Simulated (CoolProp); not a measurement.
The fluid at 298.15 K and 4.6 MPa flows at 7.2 m/s in a round tube of 1 mm bore and 1.5 µm roughness, fully developed (64/Re and Nu = 3.66 if laminar; Colebrook and Gnielinski if turbulent). The same conditions are run with several fluids, on thermodynamics alone (safety and materials aside).

Computed with CoolProp (reference Helmholtz-energy equation of state of each fluid (R1234yf: Lemmon 2022; R245fa: Akasaka 2015; ethanol: Schroeder 2014; C3F8 (R218): Lemmon 2006; R11: Jacobsen 1992)).

```tsv
fluid	Reynolds number	Darcy friction factor	pressure drop (Pa/m)	heat-transfer coefficient (W/(m² K))	mass flow (kg/h)
R1234yf	50200	0.0253	734000	18200	22.8
R245fa	23200	0.0282	987000	15900	27.5
ethanol	5100	0.0388	794000	9280	16.1
C3F8 (R218)	50800	0.0253	902000	15400	28.0
R11	23600	0.0281	1080000	13700	30.3
```

Transport values come from each fluid's own correlations; those of R1234yf, R245fa, C3F8 (R218), R11 are estimates that may be off by 10 % or more.
